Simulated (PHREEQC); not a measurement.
Part of a PHREEQC output (ion-association model, wateq4f.dat) (species under 1e-09 mol/kgw left out):

```
Initial solution 1.

-----------------------------Solution composition------------------------------

	Elements           Molality       Moles

	N(-3)             1.800e-01   1.800e-01
	P                 9.000e-02   9.000e-02

----------------------------Description of solution----------------------------

                                       pH  =   8.004      Charge balance
                                       pe  =   4.000
                        Activity of water  =   0.995
                 Ionic strength (mol/kgw)  =   2.596e-01
                       Mass of water (kg)  =   1.000e+00
                 Total alkalinity (eq/kg)  =   9.000e-02
                       Temperature (°C)  =  20.00
                  Electrical balance (eq)  =  -1.794e-12
 Percent error, 100*(Cat-|An|)/(Cat+|An|)  =  -0.00
                               Iterations  =   5
                                  Total H  = 1.118224e+02
                                  Total O  = 5.586622e+01

----------------------------Distribution of species----------------------------

                                               Log       Log       Log    mole V
   Species          Molality    Activity  Molality  Activity     Gamma  cm³/mol

   OH-             9.929e-07   6.828e-07    -6.003    -6.166    -0.163     (0)
   H+              1.255e-08   9.898e-09    -7.901    -8.004    -0.103      0.00
   H2O             5.551e+01   9.954e-01     1.744    -0.002     0.000     18.05
N(-3)         1.800e-01
   NH4+            1.748e-01   1.292e-01    -0.757    -0.889    -0.131     (0)
   NH3             5.192e-03   5.192e-03    -2.285    -2.285     0.000     (0)
P             9.000e-02
   HPO4-2          8.477e-02   2.325e-02    -1.072    -1.634    -0.562     (0)
   H2PO4-          5.211e-03   3.814e-03    -2.283    -2.419    -0.136     (0)
   PO4-3           1.757e-05   9.567e-07    -4.755    -6.019    -1.264     (0)
   H3PO4           4.928e-09   5.231e-09    -8.307    -8.281     0.026     (0)

------------------------------Saturation indices-------------------------------

  Phase               SI** log IAP   log K(293 K,   1 atm)

  H2(g)           -24.01    -27.14   -3.13  H2
  H2O(g)           -1.64     -0.00    1.64  H2O
  NH3(g)           -4.16     -2.28    1.87  NH3
  O2(g)           -36.90    -39.75   -2.85  O2

**For a gas, SI = log10(fugacity). Fugacity = pressure * phi / 1 atm.
  For ideal gases, phi = 1.
```

What share of the N does its main species hold, and what mean charge does dissolved N carry?

NH4+ holds 97 % of the N; over all its species the charge per N is 0.97.

This is a speciation only: nothing precipitates in the calculation. Species that the database lacks are ignored. H3PO4, which wateq4f.dat lacks, is added to it with the constant of phreeqc.dat. Rows of some solids may be left out of the saturation table. The pe isn't typed and stays at its default of 4, so the indices of metals, sulfur and redox gases mean little.
